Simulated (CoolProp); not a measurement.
Vapour-liquid equilibrium of R134a (1) + CF3OCH3 (HFE-143m) (2) at 0.93 bar; x and y are mole fractions of (1).

Model: multi-fluid Helmholtz-energy mixture model, Tillner-Roth 1994 and Akasaka 2012; pair parameters Bell 2016, in CoolProp.

```
x     bubble temperature (K)  y at the bubble point  dew temperature at overall composition x (K)  liquid density (mol/L)
----  ----------------------  ---------------------  --------------------------------------------  ----------------------
0.05                   247.4                  0.059                                         247.4                   12.47
0.15                   247.0                  0.172                                         247.1                   12.57
0.25                   246.6                  0.278                                         246.7                   12.68
0.35                   246.3                  0.379                                         246.4                   12.79
0.45                   246.0                  0.477                                         246.1                   12.91
0.55                   245.8                  0.573                                         245.9                   13.02
0.65                   245.6                  0.668                                         245.7                   13.13
0.75                   245.5                  0.762                                         245.5                   13.25
0.85                   245.4                  0.856                                         245.4                   13.37
0.95                   245.3                  0.952                                         245.3                   13.49
```

No azeotrope shows between x = 0.05 and 0.95.

The pair parameters rest on a limited set of measurements; away from them the model extrapolates.
